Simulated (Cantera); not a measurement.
Cantera with NASA thermochemical tables; ideal gases at 1 bar, condensed phases pure. Values are per mole of reaction as written; species without (g) are pure solids or liquids, kept so even where they would boil at 1 bar.

4 H2(g) + SrCl2 + 2 N(g) = Sr + 2 NH4Cl, with ΔH° = -745.7 kJ and ΔS° = -699.4 J/K at 300 K.

Q: How far is the shortcut ΔG° ≈ ΔH°(300 K) − T·ΔS°(300 K) from the full temperature-dependent value at 625, 650, 675, 700, 725, 750 K?

A: 
```json
[
 {"T (K)": "625", "shortcut (kJ)": "-308.5", "full (kJ)": "-309.2", "difference (kJ)": "0.7", "difference in log10 K": "-0.06"},
 {"T (K)": "650", "shortcut (kJ)": "-291.1", "full (kJ)": "-291.9", "difference (kJ)": "0.8", "difference in log10 K": "-0.06"},
 {"T (K)": "675", "shortcut (kJ)": "-273.6", "full (kJ)": "-274.5", "difference (kJ)": "0.9", "difference in log10 K": "-0.07"},
 {"T (K)": "700", "shortcut (kJ)": "-256.1", "full (kJ)": "-257.2", "difference (kJ)": "1.1", "difference in log10 K": "-0.08"},
 {"T (K)": "725", "shortcut (kJ)": "-238.6", "full (kJ)": "-239.8", "difference (kJ)": "1.2", "difference in log10 K": "-0.09"},
 {"T (K)": "750", "shortcut (kJ)": "-221.1", "full (kJ)": "-222.5", "difference (kJ)": "1.4", "difference in log10 K": "-0.10"}
]
```
The shortcut ignores the heat-capacity change of the reaction.
